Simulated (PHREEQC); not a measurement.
A solution holds 0.58 mol KH2PO4, 0.0039 mol HCl and 0.00072 mol NiSO4 per kg of water, at 25 °C. Closed to the air; pH follows from the charge balance.

The numbers come from PHREEQC with the ion-association model, wateq4f.dat.

Q: Give the saturation index SI = log(IAP/K) of Ni3(PO4)2 (Ni3(PO4)2), Morenosite (NiSO4:7H2O), before anything precipitates. Which could form?

A: Ni3(PO4)2 -3.68; Morenosite -5.47. All of them are undersaturated. (pH 3.99.)

H3PO4, which wateq4f.dat lacks, is added to it with the constant of phreeqc.dat. The database has no phosphate complexes of Ni.
